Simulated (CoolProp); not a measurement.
A single-stage vapour-compression cycle with R1123: evaporating at 275.15 K (dew point), condensing at 307.15 K (bubble point), superheat 5 K, subcooling 8 K, compressor efficiency 0.85, no pressure losses. Each further row changes one setting.

Model: reference Helmholtz-energy equation of state, Akasaka 2020, in CoolProp.

```tsv
case	cooling COP	pressure ratio	discharge temperature (K)	refrigerating effect (kJ/kg)	volumetric capacity (kJ/m³)
as stated	6.02	2.29	323.3	137	6790
evaporating temperature 280.15 K	7.43	1.99	321.6	139	7970
condensing temperature 302.15 K	7.44	2.03	316.7	145	7200
subcooling 13 K	6.39	2.29	323.3	146	7210
superheat 15 K	6.02	2.29	332.9	147	6830
compressor efficiency 0.75	5.31	2.29	325.7	137	6790
```
